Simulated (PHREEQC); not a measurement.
0.33 g of hydrous ferric oxide (600 m²/g; 0.2 weak and 0.005 strong sites per Fe, Dzombak-Morel constants, diffuse double layer) in 1 kg of water with 0.1 mol/kgw of an inert sodium salt, at 25 °C; the pH is set by adding NaOH or the inert anion's acid. Oxygen is held at 0.21 atm. No CO2 enters from the air. Precipitation was switched off in this run.

Base run: PHREEQC, ion-association model, wateq4f.dat. Each further column changes one thing. The table gives surface potential ψ (mV).

```csv
pH,base,background salt from 0.1 to 0.01 mol/kgw,oxide from 0.33 to 1.7 g/kgw,9.8e-05 mol/kgw NaAsO2 added
3,153,203,152,148
4.12,145,181,145,140
4.88,129,156,129,125
6,93,110,93,91
7.12,47,54,47,46
7.88,11,13,11,11
9,-42,-49,-42,-41
```

The oxide is taken as insoluble; below pH 4 it would dissolve.
